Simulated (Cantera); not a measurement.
A perfectly stirred reactor is fed with C2H6 : O2 : N2 = 0.012 : 0.0042 : 1 (molar parts), equivalence ratio 10, at 1.00 atm; it is held at 1000 K, and followed from long to short residence time.

Model: GRI-Mech 3.0 (53 species, 325 reactions), integrated in Cantera. GRI-Mech 3.0 stops at C3 and has no aromatics, soot or wall deposition, so with more carbon than oxygen in the feed, carbon stays in small species such as C2H2 where larger ones or solid carbon would form.

**Question.** What does this change do: temperature 1000 to 900 K?

**Answer.** 
```json
[
 {"quantity": "x(C2H6) at τ = 0.820 s", "before": "0.00311", "after": "0.0118"},
 {"quantity": "x(O2) at τ = 0.820 s", "before": "0.000619", "after": "0.00413"},
 {"quantity": "x(HCN) at τ = 0.820 s", "before": "1.12e-11", "after": "<1e-12"},
 {"quantity": "x(CH2CO) at τ = 0.820 s", "before": "0.000151", "after": "2.39e-12"},
 {"quantity": "x(CO2) at τ = 0.820 s", "before": "0.000160", "after": "<1e-12"},
 {"quantity": "x(C2H6) at τ = 80.0 ms", "before": "0.0118", "after": "0.0118"},
 {"quantity": "x(O2) at τ = 80.0 ms", "before": "0.00413", "after": "0.00413"},
 {"quantity": "x(HCN) at τ = 80.0 ms", "before": "<1e-12", "after": "<1e-12"},
 {"quantity": "x(CH2CO) at τ = 80.0 ms", "before": "1.87e-9", "after": "<1e-12"},
 {"quantity": "x(CO2) at τ = 80.0 ms", "before": "5.07e-11", "after": "<1e-12"}
]
```

**Question.** What does this change do: pressure from 1.00 atm to 2.86 atm?

**Answer.** 
```tsv
quantity	before	after
x(C2H6) at τ = 0.820 s	0.00311	0.00303
x(O2) at τ = 0.820 s	0.000619	0.000332
x(HCN) at τ = 0.820 s	1.12e-11	3.58e-12
x(CH2CO) at τ = 0.820 s	0.000151	0.000145
x(CO2) at τ = 0.820 s	0.000160	0.000299
x(C2H6) at τ = 80.0 ms	0.0118	0.00689
x(O2) at τ = 80.0 ms	0.00413	0.00187
x(HCN) at τ = 80.0 ms	<1e-12	<1e-12
x(CH2CO) at τ = 80.0 ms	1.87e-9	0.000120
x(CO2) at τ = 80.0 ms	5.07e-11	5.60e-5
```
